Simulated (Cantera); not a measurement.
Mixture: 5.13 % C2H4, 22.6 % O2, 72.3 % N2, equivalence ratio 0.68, at 310000 Pa, adiabatic and at constant pressure. Ignition delay is the time to a rise of 400 K.

Computed with Cantera and GRI-Mech 3.0 (53 species, 325 reactions). GRI-Mech 3.0 was tuned for natural gas; its chemistry of ethylene as a main component is partial and can be far from experiment.

Q: Predict: delay at 1125 K; delay at 1200 K; delay at 1275 K; delay at 1350 K; delay at 1425 K; delay at 1500 K; delay at 1575 K; apparent activation energy between 1425 and 1575 K.

A: 
| Quantity | Value |
|---|---|
| delay at 1125 K | 3.90 ms |
| delay at 1200 K | 0.527 ms |
| delay at 1275 K | 96.0 µs |
| delay at 1350 K | 35.2 µs |
| delay at 1425 K | 19.4 µs |
| delay at 1500 K | 12.7 µs |
| delay at 1575 K | 9.06 µs |
| apparent activation energy between 1425 and 1575 K | 95 kJ/mol |
